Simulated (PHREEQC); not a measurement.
Predominance of Ca at 25 °C: total Ca 3e-06 mol/kgw, in an inert sodium salt; pH is set by adding NaOH or an inert acid, and the ionic strength runs from 0.0010 to 0.62 mol/kgw over the map. No CO2 enters from the air. The second axis is log10 of total P in mol/kgw; Ca is present as Ca, under 0.21 atm of O2. The run lets Portlandite, Hydroxyapatite precipitate or redissolve, and no other solid.  Each point names the form that holds most of the Ca.

All values are PHREEQC results (ion-association model, wateq4f.dat), not measurements.

Question: At log total P = -1.7, how does the predominant form change with pH (grid from 1 to 13, step 0.75)?

Answer: Ca+2 at pH 1 to 6.25; CaHPO4 (aq) at pH 7 to 8.5; CaPO4- at pH 9.25 to 13.

Question: At log total P = -2.2, how does the predominant form change with pH (grid from 1 to 13, step 0.75)?

Answer: Ca+2 at pH 1 to 8.5; CaPO4- at pH 9.25 to 13.

Phases and species missing from the database can't appear, and slow reactions may keep a real system off this map. H3PO4, which wateq4f.dat lacks, is added to it with the constant of phreeqc.dat.
